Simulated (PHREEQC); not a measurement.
Part of a PHREEQC output (ion-association model, phreeqc.dat) (species under 1e-09 mol/kgw left out):

```
Initial solution 1.

-----------------------------Solution composition------------------------------

	Elements           Molality       Moles

	Ca                1.667e-02   1.667e-02
	Cl                3.244e-03   3.244e-03
	K                 8.951e-03   8.951e-03
	Mg                1.452e-02   1.452e-02
	Na                6.481e-02   6.481e-02
	S(6)              6.975e-02   6.975e-02
	Zn                7.220e-04   7.220e-04

----------------------------Description of solution----------------------------

                                       pH  =   3.930
                                       pe  =   9.700
    Specific Conductance (µS/cm,  25°C)  = 9339
                        Density (g/cm³)  =   1.00597
                               Volume (L)  =   1.00373
                        Activity of water  =   0.997
                 Ionic strength (mol/kgw)  =   1.663e-01
                       Mass of water (kg)  =   1.000e+00
                 Total alkalinity (eq/kg)  =  -3.810e-04
                       Temperature (°C)  =  25.00
                  Electrical balance (eq)  =  -4.774e-03
 Percent error, 100*(Cat-|An|)/(Cat+|An|)  =  -2.33
                               Iterations  =   8
                                  Total H  = 1.110128e+02
                                  Total O  = 5.578520e+01

----------------------------Distribution of species----------------------------

                                               Log       Log       Log    mole V
   Species          Molality    Activity  Molality  Activity     Gamma  cm³/mol

   H+              1.460e-04   1.175e-04    -3.836    -3.930    -0.094      0.00
   H2O             5.551e+01   9.973e-01     1.744    -0.001     0.000     18.07
Ca            1.667e-02
   Ca+2            8.921e-03   3.017e-03    -2.050    -2.520    -0.471    -17.27
   CaSO4           7.737e-03   8.039e-03    -2.111    -2.095     0.017      7.50
   CaHSO4+         8.228e-06   6.209e-06    -5.085    -5.207    -0.122     (0)
Cl            3.244e-03
   Cl-             3.243e-03   2.365e-03    -2.489    -2.626    -0.137     18.42
   ZnCl+           7.989e-07   5.849e-07    -6.098    -6.233    -0.135    -14.27
   ZnCl2           1.394e-09   1.448e-09    -8.856    -8.839     0.017    102.03
K             8.951e-03
   K+              8.131e-03   5.902e-03    -2.090    -2.229    -0.139      9.31
   KSO4-           8.204e-04   6.214e-04    -3.086    -3.207    -0.121     34.46
Mg            1.452e-02
   MgSO4           7.953e-03   8.264e-03    -2.099    -2.083     0.017      5.84
   Mg+2            6.567e-03   2.353e-03    -2.183    -2.628    -0.446    -20.98
Na            6.481e-02
   Na+             6.029e-02   4.564e-02    -1.220    -1.341    -0.121     -0.98
   NaSO4-          4.525e-03   3.427e-03    -2.344    -2.465    -0.121     17.18
S(6)          6.975e-02
   SO4-2           4.792e-02   1.498e-02    -1.319    -1.824    -0.505     15.93
   MgSO4           7.953e-03   8.264e-03    -2.099    -2.083     0.017      5.84
   CaSO4           7.737e-03   8.039e-03    -2.111    -2.095     0.017      7.50
   NaSO4-          4.525e-03   3.427e-03    -2.344    -2.465    -0.121     17.18
   KSO4-           8.204e-04   6.214e-04    -3.086    -3.207    -0.121     34.46
   ZnSO4           3.106e-04   3.227e-04    -3.508    -3.491     0.017     21.71
   HSO4-           2.268e-04   1.712e-04    -3.644    -3.767    -0.122     40.62
   Zn(SO4)2-2      1.212e-04   3.930e-05    -3.916    -4.406    -0.489    -10.48
   CaHSO4+         8.228e-06   6.209e-06    -5.085    -5.207    -0.122     (0)
Zn            7.220e-04
   ZnSO4           3.106e-04   3.227e-04    -3.508    -3.491     0.017     21.71
   Zn+2            2.894e-04   9.188e-05    -3.539    -4.037    -0.498    -24.54
   Zn(SO4)2-2      1.212e-04   3.930e-05    -3.916    -4.406    -0.489    -10.48
   ZnCl+           7.989e-07   5.849e-07    -6.098    -6.233    -0.135    -14.27
   ZnCl2           1.394e-09   1.448e-09    -8.856    -8.839     0.017    102.03
   ZnOH+           1.133e-09   8.552e-10    -8.946    -9.068    -0.122     (0)

------------------------------Saturation indices-------------------------------

  Phase               SI** log IAP   log K(298 K,   1 atm)

  Gypsum            0.23     -4.35   -4.58  CaSO4:2H2O
  H2(g)           -27.31    -30.41   -3.10  H2
  H2O(g)           -1.50     -0.00    1.50  H2O
  Halite           -5.54     -3.97    1.57  NaCl
  O2(g)           -28.67    -31.56   -2.89  O2
  Sylvite          -5.76     -4.86    0.90  KCl
  Zn(OH)2(e)       -7.68      3.82   11.50  Zn(OH)2

**For a gas, SI = log10(fugacity). Fugacity = pressure * phi / 1 atm.
  For ideal gases, phi = 1.
```

Task: What share of the Ca does its main species hold, and what mean charge does dissolved Ca carry?

Result: Ca+2 holds 54 % of the Ca; over all its species the charge per Ca is 1.07.

This is a speciation only: nothing precipitates in the calculation. The solution is supersaturated, for example in Gypsum, so a real one may precipitate; this is no full list. Rows of some solids may be left out of the saturation table.
